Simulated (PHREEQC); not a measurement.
Predominance of Ag at 25 °C: total Ag 0.0005 mol/kgw, in an inert sodium salt; pH is set by adding NaOH or an inert acid, and the ionic strength runs from 0.10 to 0.25 mol/kgw over the map. No CO2 enters from the air. The second axis is pe, inside the stability field of water, with full redox equilibrium. Solids allowed: Ag2O, AgMetal. Others were left out.  Each point names the form that holds most of the Ag.

The numbers come from PHREEQC with the ion-association model, wateq4f.dat.

### Question
Which form predominates at each of these points? (1) pH 11, pe -7 (Eh -0.41 V); (2) pH 1, pe 17 (Eh 1.01 V); (3) pH 11, pe -8.5 (Eh -0.50 V); (4) pH 5, pe 14 (Eh 0.83 V).

### Answer
(1) AgMetal (solid); (2) Ag+; (3) AgMetal (solid); (4) Ag+.

Phases and species missing from the database can't appear, and slow reactions may keep a real system off this map.
